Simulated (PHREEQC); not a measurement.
PHREEQC input (ion-association model, phreeqc.dat):

```
SOLUTION 1
  temp 25
  units mol/kgw
  pH 7 charge
  S(6) 0.1642
  Fe(2) 0.027
  Na 0.26
END
```

Output (species under 1e-10 mol/kgw left out):

```
Initial solution 1.

-----------------------------Solution composition------------------------------

	Elements           Molality       Moles

	Fe(2)             2.700e-02   2.700e-02
	Na                2.600e-01   2.600e-01
	S(6)              1.642e-01   1.642e-01

----------------------------Description of solution----------------------------

                                       pH  =   2.521      Charge balance
                                       pe  =   4.000
    Specific Conductance (µS/cm,  25°C)  = 20672
                        Density (g/cm³)  =   1.01756
                               Volume (L)  =   1.00562
                        Activity of water  =   0.993
                 Ionic strength (mol/kgw)  =   3.826e-01
                       Mass of water (kg)  =   1.000e+00
                 Total alkalinity (eq/kg)  =  -1.440e-02
                       Temperature (°C)  =  25.00
                  Electrical balance (eq)  =  -1.887e-15
 Percent error, 100*(Cat-|An|)/(Cat+|An|)  =  -0.00
                               Iterations  =  10
                                  Total H  = 1.110268e+02
                                  Total O  = 5.616302e+01

----------------------------Distribution of species----------------------------

                                               Log       Log       Log    mole V
   Species          Molality    Activity  Molality  Activity     Gamma  cm³/mol

   H+              3.898e-03   3.015e-03    -2.409    -2.521    -0.112      0.00
   H2O             5.551e+01   9.930e-01     1.744    -0.003     0.000     18.07
Fe(2)         2.700e-02
   FeSO4           1.396e-02   1.524e-02    -1.855    -1.817     0.038     18.97
   Fe+2            1.263e-02   3.409e-03    -1.899    -2.467    -0.569    -21.00
   FeHSO4+         4.135e-04   3.021e-04    -3.383    -3.520    -0.136     (0)
   FeOH+           5.092e-10   3.551e-10    -9.293    -9.450    -0.156     (0)
Na            2.600e-01
   Na+             2.303e-01   1.664e-01    -0.638    -0.779    -0.141     -0.73
   NaSO4-          2.966e-02   2.098e-02    -1.528    -1.678    -0.150     19.21
S(6)          1.642e-01
   SO4-2           1.101e-01   2.514e-02    -0.958    -1.600    -0.641     16.73
   NaSO4-          2.966e-02   2.098e-02    -1.528    -1.678    -0.150     19.21
   FeSO4           1.396e-02   1.524e-02    -1.855    -1.817     0.038     18.97
   HSO4-           1.009e-02   7.370e-03    -1.996    -2.133    -0.136     40.80
   FeHSO4+         4.135e-04   3.021e-04    -3.383    -3.520    -0.136     (0)

------------------------------Saturation indices-------------------------------

  Phase               SI** log IAP   log K(298 K,   1 atm)

  H2(g)           -13.09    -16.19   -3.10  H2
  H2O(g)           -1.51     -0.00    1.50  H2O
  Melanterite      -1.88     -4.09   -2.21  FeSO4:7H2O
  O2(g)           -57.11    -60.00   -2.89  O2

**For a gas, SI = log10(fugacity). Fugacity = pressure * phi / 1 atm.
  For ideal gases, phi = 1.
```

This is a speciation only: nothing precipitates in the calculation. Rows of some solids may be left out of the saturation table. The pe isn't typed and stays at its default of 4, so the indices of metals, sulfur and redox gases mean little.
